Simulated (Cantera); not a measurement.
Standard-state values (1 bar) from the NASA 1993 polynomials, evaluated with Cantera. Values are per mole of reaction as written; species without (g) are pure solids or liquids, kept so even where they would boil at 1 bar.

Question: Between 300 and 725 K, where is each reaction favourable under standard conditions?
- N2(g) + 6 FeCl2(g) + 8 HCl(g) ⇌ 6 FeCl3 + 2 NH4Cl
- 6 HCl(g) + 2 Fe + N2(g) ⇌ 2 NH3(g) + 2 FeCl3

Answer: 
- N2(g) + 6 FeCl2(g) + 8 HCl(g) ⇌ 6 FeCl3 + 2 NH4Cl: ΔG° is -709 kJ at 300 K and 206 kJ at 725 K; it changes sign between 600 and 625 K. ΔH° is -1051 kJ and ΔS° -1734 J/K at 725 K.
- 6 HCl(g) + 2 Fe + N2(g) ⇌ 2 NH3(g) + 2 FeCl3: ΔG° is -128 kJ at 300 K and 139 kJ at 725 K; it changes sign between 475 and 500 K. ΔH° is -227 kJ and ΔS° -504 J/K at 725 K.
